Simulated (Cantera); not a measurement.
A Cantera script and what it prints.

```python
import numpy as np
import cantera as ct

gas_names = """
    O3 SO3
""".split()
cond_names = """
    FeS2(s) Fe2S3O12(s) Fe(a) Fe(c) Fe(d) Fe(L) S(cr1) S(cr2) S(L)
""".split()


# ... load() reads the species with a 1 bar reference pressure and builds the phases ...
species = {s.name: s for s in load("nasa_gas.yaml", gas_names) + load("nasa_condensed.yaml", cond_names)}
# Each term lists the table entries of one substance; the one whose range holds T is used.
reactions = {
    '5 O3(g) + 2 FeS2 = Fe2(SO4)3 + SO3(g)':
        [(-5, ['O3']), (-2, ['FeS2(s)']), (1, ['Fe2S3O12(s)']), (1, ['SO3'])],
    '2 Fe + 4 SO3(g) = Fe2(SO4)3 + S':
        [(-2, ['Fe(a)', 'Fe(c)', 'Fe(d)', 'Fe(L)']), (-4, ['SO3']), (1, ['Fe2S3O12(s)']), (1, ['S(cr1)', 'S(cr2)', 'S(L)'])],
}


def pick(names, T):
    return next(species[n] for n in names if species[n].thermo.min_temp <= T <= species[n].thermo.max_temp)


results = []
for label, terms in reactions.items():
    print(label)
    print("     T/K   dH/kJ  dS/(J/K)   dG/kJ   log10 K")
    for T in [425, 475, 525, 575, 625, 675, 725, 775, 825, 875, 925]:
        used = [(nu, pick(names, T)) for nu, names in terms]
        dH = sum(nu * s.thermo.h(T) for nu, s in used) / 1e6
        dS = sum(nu * s.thermo.s(T) for nu, s in used) / 1e3
        dG = dH - T * dS / 1e3
        logK = -dG * 1e6 / (ct.gas_constant * T * np.log(10))
        results.append((label, T, dH, dS, dG, logK, [s.name for _, s in used]))
        print(f"{T:8g} {dH:8.1f} {dS:8.1f} {dG:8.1f} {logK:8.2f}")
```

Output:

```
5 O3(g) + 2 FeS2 = Fe2(SO4)3 + SO3(g)
     T/K   dH/kJ  dS/(J/K)   dG/kJ   log10 K
     425  -3344.3   -735.7  -3031.6   372.60
     475  -3343.6   -734.1  -2994.9   329.33
     525  -3342.6   -732.0  -2958.2   294.32
     575  -3341.3   -729.7  -2921.7   265.41
     625  -3339.8   -727.3  -2885.3   241.13
     675  -3338.1   -724.7  -2849.0   220.46
     725  -3336.3   -722.1  -2812.8   202.65
     775  -3334.4   -719.5  -2776.8   187.15
     825  -3332.4   -717.0  -2740.8   173.53
     875  -3330.3   -714.6  -2705.1   161.48
     925  -3328.3   -712.3  -2669.4   150.74
2 Fe + 4 SO3(g) = Fe2(SO4)3 + S
     T/K   dH/kJ  dS/(J/K)   dG/kJ   log10 K
     425   -992.3   -721.0   -685.8    84.29
     475   -989.1   -714.0   -649.9    71.47
     525   -985.7   -707.2   -614.4    61.13
     575   -982.3   -701.1   -579.2    52.61
     625   -979.0   -695.6   -544.3    45.49
     675   -975.8   -690.7   -509.6    39.44
     725   -972.7   -686.2   -475.2    34.24
     775   -969.7   -682.2   -441.0    29.72
     825   -966.7   -678.5   -407.0    25.77
     875   -963.9   -675.2   -373.1    22.27
     925   -961.3   -672.2   -339.5    19.17
```

Standard-state values (1 bar) from the NASA 1993 polynomials, evaluated with Cantera. Condensed species are held in their standard states even where they would react or evaporate.
